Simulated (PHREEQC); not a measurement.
Dissolve 0.015 mol NH4HF2 and 0.0026 mol (NH4)2SiF6 per kg of water at 35 °C. Closed to the air; pH follows from the charge balance.

The numbers come from PHREEQC with the ion-association model, wateq4f.dat.

Problem. Give the saturation index SI = log(IAP/K) of Chalcedony (SiO2), SiO2(a) (SiO2), before anything precipitates. Which could form?

Solution. Chalcedony -4.84; SiO2(a) -5.65. All of them are undersaturated. (pH 3.25.)

SiF6-2 is the database's only silicon fluoride.

A positive SI says that a solid can form, not how fast.
